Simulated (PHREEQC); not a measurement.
PHREEQC input (ion-association model, wateq4f.dat):

```
SOLUTION 1
  temp 25
  units mmol/kgw
  pH 7 charge
  S(6) 8.2
  N(-3) 16.4
END
```

Output:

```
Initial solution 1.

-----------------------------Solution composition------------------------------

	Elements           Molality       Moles

	N(-3)             1.640e-02   1.640e-02
	S(6)              8.200e-03   8.200e-03

----------------------------Description of solution----------------------------

                                       pH  =   5.659      Charge balance
                                       pe  =   4.000
                        Activity of water  =   1.000
                 Ionic strength (mol/kgw)  =   2.294e-02
                       Mass of water (kg)  =   1.000e+00
                 Total alkalinity (eq/kg)  =   1.139e-16
                       Temperature (°C)  =  25.00
                  Electrical balance (eq)  =  -3.712e-16
 Percent error, 100*(Cat-|An|)/(Cat+|An|)  =  -0.00
                               Iterations  =   6
                                  Total H  = 1.110780e+02
                                  Total O  = 5.553902e+01

----------------------------Distribution of species----------------------------

                                               Log       Log       Log    mole V
   Species          Molality    Activity  Molality  Activity     Gamma  cm³/mol

   H+              2.478e-06   2.191e-06    -5.606    -5.659    -0.053      0.00
   OH-             5.314e-09   4.567e-09    -8.275    -8.340    -0.066     (0)
   H2O             5.551e+01   9.996e-01     1.744    -0.000     0.000     18.07
H(0)          6.762e-23
   H2              3.381e-23   3.399e-23   -22.471   -22.469     0.002     (0)
N(-3)         1.640e-02
   NH4+            1.557e-02   1.345e-02    -1.808    -1.871    -0.064     (0)
   NH4SO4-         8.308e-04   7.205e-04    -3.081    -3.142    -0.062     (0)
   NH3             3.497e-06   3.497e-06    -5.456    -5.456     0.000     (0)
O(0)          0.000e+00
   O2              0.000e+00   0.000e+00   -47.445   -47.443     0.002     (0)
S(6)          8.200e-03
   SO4-2           7.368e-03   4.159e-03    -2.133    -2.381    -0.248     (0)
   NH4SO4-         8.308e-04   7.205e-04    -3.081    -3.142    -0.062     (0)
   HSO4-           1.025e-06   8.861e-07    -5.989    -6.053    -0.063     (0)

------------------------------Saturation indices-------------------------------

  Phase               SI** log IAP   log K(298 K,   1 atm)

  H2(g)           -19.32    -22.47   -3.15  H2
  H2O(g)           -1.51     -0.00    1.51  H2O
  NH3(g)           -7.23     -5.46    1.77  NH3
  O2(g)           -44.55    -47.44   -2.89  O2

**For a gas, SI = log10(fugacity). Fugacity = pressure * phi / 1 atm.
  For ideal gases, phi = 1.
```

No solid was allowed to form. Rows of some solids may be left out of the saturation table. The pe isn't typed and stays at its default of 4, so the indices of metals, sulfur and redox gases mean little.
